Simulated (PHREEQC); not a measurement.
PHREEQC input (ion-association model with the Debye-Hückel limiting law, wateq4f.dat):

```
SOLUTION 1
  temp 50
  units mol/kgw
  pH 7 charge
  S(6) 0.3951
  Ni 0.11
  Mg 0.28
  C(4) 0.074
  Na 0.0842
END
```

Output (species under 1e-08 mol/kgw left out):

```
Initial solution 1.

-----------------------------Solution composition------------------------------

	Elements           Molality       Moles

	C(4)              7.400e-02   7.400e-02
	Mg                2.800e-01   2.800e-01
	Na                8.420e-02   8.420e-02
	Ni                1.100e-01   1.100e-01
	S(6)              3.951e-01   3.951e-01

----------------------------Description of solution----------------------------

                                       pH  =   6.338      Charge balance
                                       pe  =   4.000
                        Activity of water  =   0.984
                 Ionic strength (mol/kgw)  =   1.632e+00
                       Mass of water (kg)  =   1.000e+00
                 Total alkalinity (eq/kg)  =   7.400e-02
                       Total CO2 (mol/kg)  =   7.400e-02
                       Temperature (°C)  =  50.00
                  Electrical balance (eq)  =  -1.554e-15
 Percent error, 100*(Cat-|An|)/(Cat+|An|)  =  -0.00
                               Iterations  =  12
                                  Total H  = 1.110668e+02
                                  Total O  = 5.729880e+01

----------------------------Distribution of species----------------------------

                                               Log       Log       Log    mole V
   Species          Molality    Activity  Molality  Activity     Gamma  cm³/mol

   H+              2.211e-06   4.590e-07    -5.655    -6.338    -0.683      0.00
   OH-             5.482e-07   1.138e-07    -6.261    -6.944    -0.683     (0)
   H2O             5.551e+01   9.842e-01     1.744    -0.007     0.000     18.23
C(4)          7.400e-02
   HCO3-           5.250e-02   1.090e-02    -1.280    -1.963    -0.683     (0)
   CO2             9.815e-03   9.815e-03    -2.008    -2.008     0.000     (0)
   Ni(CO3)2-2      3.349e-03   6.218e-06    -2.475    -5.206    -2.731     (0)
   NiCO3           2.252e-03   2.252e-03    -2.647    -2.647     0.000     (0)
   NiHCO3+         1.385e-03   2.876e-04    -2.858    -3.541    -0.683     (0)
   CO3-2           8.559e-04   1.589e-06    -3.068    -5.799    -2.731     (0)
   MgHCO3+         3.772e-04   7.830e-05    -3.423    -4.106    -0.683     (0)
   NaHCO3          1.065e-04   1.065e-04    -3.973    -3.973     0.000     (0)
   NaCO3-          7.929e-06   1.646e-06    -5.101    -5.784    -0.683     (0)
   MgCO3           1.155e-06   1.155e-06    -5.937    -5.937     0.000     (0)
Mg            2.800e-01
   Mg+2            2.795e-01   5.188e-04    -0.554    -3.285    -2.731     (0)
   MgHCO3+         3.772e-04   7.830e-05    -3.423    -4.106    -0.683     (0)
   MgSO4           1.614e-04   1.614e-04    -3.792    -3.792     0.000     (0)
   MgCO3           1.155e-06   1.155e-06    -5.937    -5.937     0.000     (0)
   MgOH+           1.562e-07   3.242e-08    -6.806    -7.489    -0.683     (0)
Na            8.420e-02
   Na+             8.373e-02   1.738e-02    -1.077    -1.760    -0.683     (0)
   NaSO4-          3.558e-04   7.385e-05    -3.449    -4.132    -0.683     (0)
   NaHCO3          1.065e-04   1.065e-04    -3.973    -3.973     0.000     (0)
   NaCO3-          7.929e-06   1.646e-06    -5.101    -5.784    -0.683     (0)
Ni            1.100e-01
   Ni+2            1.030e-01   1.912e-04    -0.987    -3.719    -2.731     (0)
   Ni(CO3)2-2      3.349e-03   6.218e-06    -2.475    -5.206    -2.731     (0)
   NiCO3           2.252e-03   2.252e-03    -2.647    -2.647     0.000     (0)
   NiHCO3+         1.385e-03   2.876e-04    -2.858    -3.541    -0.683     (0)
   NiSO4           3.330e-05   3.330e-05    -4.478    -4.478     0.000     (0)
   NiOH+           1.380e-06   2.864e-07    -5.860    -6.543    -0.683     (0)
   Ni(SO4)2-2      5.785e-07   1.074e-09    -6.238    -8.969    -2.731     (0)
S(6)          3.951e-01
   SO4-2           3.945e-01   7.324e-04    -0.404    -3.135    -2.731     (0)
   NaSO4-          3.558e-04   7.385e-05    -3.449    -4.132    -0.683     (0)
   MgSO4           1.614e-04   1.614e-04    -3.792    -3.792     0.000     (0)
   NiSO4           3.330e-05   3.330e-05    -4.478    -4.478     0.000     (0)
   Ni(SO4)2-2      5.785e-07   1.074e-09    -6.238    -8.969    -2.731     (0)
   HSO4-           2.855e-07   5.926e-08    -6.544    -7.227    -0.683     (0)

------------------------------Saturation indices-------------------------------

  Phase               SI** log IAP   log K(323 K,   1 atm)

  Brucite          -5.93      9.38   15.30  Mg(OH)2
  Bunsenite        -2.14      8.95   11.09  NiO
  CO2(g)           -0.30     -2.01   -1.71  CO2
  Epsomite         -4.49     -6.47   -1.98  MgSO4:7H2O
  H2(g)           -20.68    -23.93   -3.25  H2
  H2O(g)           -0.92     -0.01    0.91  H2O
  Magnesite        -0.71     -9.08   -8.38  MgCO3
  Mirabilite       -6.69     -6.72   -0.04  Na2SO4:10H2O
  Morenosite       -4.71     -6.90   -2.19  NiSO4:7H2O
  Nahcolite        -3.39     -3.72   -0.34  NaHCO3
  Natron           -8.97     -9.39   -0.42  Na2CO3:10H2O
  Ni(OH)2          -3.58      8.94   12.53  Ni(OH)2
  Ni4(OH)6SO4     -12.02     19.98   32.00  Ni4(OH)6SO4
  O2(g)           -34.07    -37.10   -3.03  O2
  Retgersite       -4.92     -6.90   -1.98  NiSO4:6H2O
  Thenardite       -6.44     -6.66   -0.21  Na2SO4
  Thermonatrite    -9.29     -9.33   -0.03  Na2CO3:H2O
  Trona           -11.24    -13.06   -1.82  NaHCO3:Na2CO3:2H2O

**For a gas, SI = log10(fugacity). Fugacity = pressure * phi / 1 atm.
  For ideal gases, phi = 1.
```

This is a speciation only: nothing precipitates in the calculation. The ionic strength is past about 0.7 mol/kgw, beyond the range of this activity model, so the values are rough. Species that the database lacks are ignored. Constants without temperature data keep their 25 °C values here. Rows of some solids may be left out of the saturation table. The pe isn't typed and stays at its default of 4, so the indices of metals, sulfur and redox gases mean little. Solids whose constants lack an enthalpy keep their 25 °C log K in the table.
